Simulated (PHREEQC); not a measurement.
PHREEQC input (ion-association model, wateq4f.dat):

```
SOLUTION 1
  temp 20
  units mol/kgw
  pH 7 charge
  F 0.232
  Na 0.022
END
```

Output (species under 1e-08 mol/kgw left out):

```
Initial solution 1.

-----------------------------Solution composition------------------------------

	Elements           Molality       Moles

	F                 2.320e-01   2.320e-01
	Na                2.200e-02   2.200e-02

----------------------------Description of solution----------------------------

                                       pH  =   2.294      Charge balance
                                       pe  =   4.000
                        Activity of water  =   0.996
                 Ionic strength (mol/kgw)  =   2.761e-02
                       Mass of water (kg)  =   1.000e+00
                 Total alkalinity (eq/kg)  =  -2.100e-01
                       Temperature (°C)  =  20.00
                  Electrical balance (eq)  =  -3.557e-14
 Percent error, 100*(Cat-|An|)/(Cat+|An|)  =  -0.00
                               Iterations  =   9
                                  Total H  = 1.112224e+02
                                  Total O  = 5.550622e+01

----------------------------Distribution of species----------------------------

                                               Log       Log       Log    mole V
   Species          Molality    Activity  Molality  Activity     Gamma  cm³/mol

   H+              5.785e-03   5.081e-03    -2.238    -2.294    -0.056      0.00
   H2O             5.551e+01   9.964e-01     1.744    -0.002     0.000     18.05
F             2.320e-01
   HF              1.142e-01   1.150e-01    -0.942    -0.939     0.003     (0)
   H2F2            4.089e-02   4.115e-02    -1.388    -1.386     0.003     (0)
   F-              1.940e-02   1.649e-02    -1.712    -1.783    -0.071     (0)
   HF2-            8.207e-03   6.976e-03    -2.086    -2.156    -0.071     (0)
   NaF             1.764e-04   1.775e-04    -3.754    -3.751     0.003     (0)
Na            2.200e-02
   Na+             2.182e-02   1.871e-02    -1.661    -1.728    -0.067     (0)
   NaF             1.764e-04   1.775e-04    -3.754    -3.751     0.003     (0)

------------------------------Saturation indices-------------------------------

  Phase               SI** log IAP   log K(293 K,   1 atm)

  H2(g)           -12.59    -15.72   -3.13  H2
  H2O(g)           -1.64     -0.00    1.64  H2O
  O2(g)           -59.74    -62.59   -2.85  O2

**For a gas, SI = log10(fugacity). Fugacity = pressure * phi / 1 atm.
  For ideal gases, phi = 1.
```

This is a speciation only: nothing precipitates in the calculation. Complexes and solids missing from the database can't appear. wateq4f.dat counts part of the HF as a dimer, H2F2, which phreeqc.dat doesn't know; its constant is uncertain. Rows of some solids may be left out of the saturation table. The pe isn't typed and stays at its default of 4, so the indices of metals, sulfur and redox gases mean little.
